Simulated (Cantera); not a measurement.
A closed system holds: 1 mol SiC, 3.2 mol CO2, 8.5 mol N2, equilibrated at 1 atm.

Equilibrium computed with Cantera from the NASA thermochemical tables; the gas is ideal and each condensed phase is pure. Candidate condensed phases: C, Si, SiC, SiO2, Si2N2O, Si3N4; 34 gas species. The tables hold silica as quartz up to 1696 K and as liquid above; real silica turns to tridymite and cristobalite and melts near 1996 K. Rates play no part.

Problem. Which condensed phases are stable at each of these points (T (K)): 1273, 1373, 1473, 1573, 1673, 1773, 1873?

Solution. 
```
T (K)  condensed phases  Si condensed (%)
-----  ----------------  ----------------
1273     SiO2(β-quartz)             100.0
1373     SiO2(β-quartz)             100.0
1473     SiO2(β-quartz)             100.0
1573     SiO2(β-quartz)             100.0
1673     SiO2(β-quartz)             100.0
1773    SiO2(condensed)             100.0
1873    SiO2(condensed)              99.9
```

From 1273 K to 1673 K the condensed part is SiO2(β-quartz). From 1773 K to 1873 K the condensed part is SiO2(condensed).
